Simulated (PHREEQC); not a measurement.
# Acid mine or pickling water

Model water analysis in mmol/kgw, 25 °C, pH 3.66, pe 11.6:

```tsv
constituent	mmol/kgw
Na	15.3
K	0.135
Ca	5.72
Mg	48.2
Cl	22.8
S(6)	52
N(5)	0.308
Cu(2)	0.0134
Zn	0.798
Pb	0.058
Fe(3)	0.051
```

Valence states are taken as typed.

The numbers come from PHREEQC with the ion-association model, wateq4f.dat.

Question: Give the saturation index SI = log(IAP/K) of Hematite (Fe2O3), Mirabilite (Na2SO4:10H2O), Larnakite (PbO:PbSO4), Fe(OH)3(a) (Fe(OH)3), Chalcanthite (CuSO4:5H2O), Jarosite-Na (NaFe3(SO4)2(OH)6), Anglesite (PbSO4), before anything precipitates. Which could form?

Answer: Hematite +12.40; Mirabilite -4.84; Larnakite -4.87; Fe(OH)3(a) -0.70; Chalcanthite -4.94; Jarosite-Na +0.85; Anglesite +0.53. Supersaturated: Hematite, Jarosite-Na, Anglesite. (pH 3.66.)
